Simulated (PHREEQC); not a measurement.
Predominance of Al at 25 °C: total Al 2e-05 mol/kgw, in an inert sodium salt; pH is set by adding NaOH or an inert acid, and the ionic strength runs from 0.0011 to 0.13 mol/kgw over the map. No CO2 enters from the air. The second axis is log10 of total F in mol/kgw; Al is present as Al, under 0.21 atm of O2. The run lets Gibbsite precipitate or redissolve, and no other solid.  Each point names the form that holds most of the Al.

All values are PHREEQC results (ion-association model, wateq4f.dat), not measurements.

Problem. At log total F = -3.6, how does the predominant form change with pH (grid from 1 to 9, step 0.67)?

Solution. AlF+2 at pH 1; AlF2+ at pH 1.67 to 3; AlF3 (aq) at pH 3.67 to 5.67; Gibbsite (solid) at pH 6.33 to 9.

Problem. At log total F = -8.6, how does the predominant form change with pH (grid from 1 to 9, step 0.67)?

Solution. Al+3 at pH 1 to 4.33; Gibbsite (solid) at pH 5 to 9.

Phases and species missing from the database can't appear, and slow reactions may keep a real system off this map. Fluoro complexes past AlF4- and FeF3 are missing from the database.
